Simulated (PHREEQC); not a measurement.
PHREEQC input (Pitzer model, pitzer.dat):

```
SOLUTION 1
  temp 55
  units mol/kgw
  pH 7 charge
  S(6) 0.0031
  Li 0.0062
END
```

Output:

```
Initial solution 1.

-----------------------------Solution composition------------------------------

	Elements           Molality       Moles

	Li                6.200e-03   6.200e-03
	S(6)              3.100e-03   3.100e-03

----------------------------Description of solution----------------------------

                                       pH  =   6.652      Charge balance
                                       pe  =   4.000
    Specific Conductance (µS/cm,  55°C)  = 1156
                        Density (g/cm³)  =   0.98599
                               Volume (L)  =   1.01456
                        Activity of water  =   1.000
                 Ionic strength (mol/kgw)  =   9.300e-03
                       Mass of water (kg)  =   1.000e+00
                 Total alkalinity (eq/kg)  =   1.575e-19
                       Temperature (°C)  =  55.00
                  Electrical balance (eq)  =  -1.050e-14
 Percent error, 100*(Cat-|An|)/(Cat+|An|)  =  -0.00
                               Iterations  =   6
                         Gamma iterations  =   2
                      Osmotic coefficient  =   0.93344
                         Density of water  =   0.98569
                                  Total H  = 1.110124e+02
                                  Total O  = 5.551862e+01

----------------------------Distribution of species----------------------------

                                                    MacInnes  MacInnes
                                MacInnes       Log       Log       Log    mole V
   Species          Molality    Activity  Molality  Activity     Gamma  cm³/mol

   OH-             3.669e-07   3.286e-07    -6.435    -6.483    -0.048     -3.77
   H+              2.507e-07   2.227e-07    -6.601    -6.652    -0.051      0.00
   H2O             5.551e+01   9.998e-01     1.744    -0.000     0.000     18.28
Li            6.200e-03
   Li+             6.200e-03   5.552e-03    -2.208    -2.256    -0.048     -2.02
S(6)          3.100e-03
   SO4-2           3.100e-03   2.044e-03    -2.509    -2.690    -0.181     16.14
   HSO4-           1.162e-07   1.039e-07    -6.935    -6.983    -0.049     41.42

------------------------------Saturation indices-------------------------------

  Phase               SI** log IAP   log K(328 K,   1 atm)

  H2O(g)           -0.81     -0.00    0.81  H2O

**For a gas, SI = log10(fugacity). Fugacity = pressure * phi / 1 atm.
  For ideal gases, phi = 1.
```

No solid was allowed to form. Species that the database lacks are ignored. Away from 25 °C the constants follow the database's enthalpies or fits; those with neither stay at their 25 °C values. Rows of some solids may be left out of the saturation table. The pe isn't typed and stays at its default of 4, so the indices of metals, sulfur and redox gases mean little. Solids whose constants lack an enthalpy keep their 25 °C log K in the table.
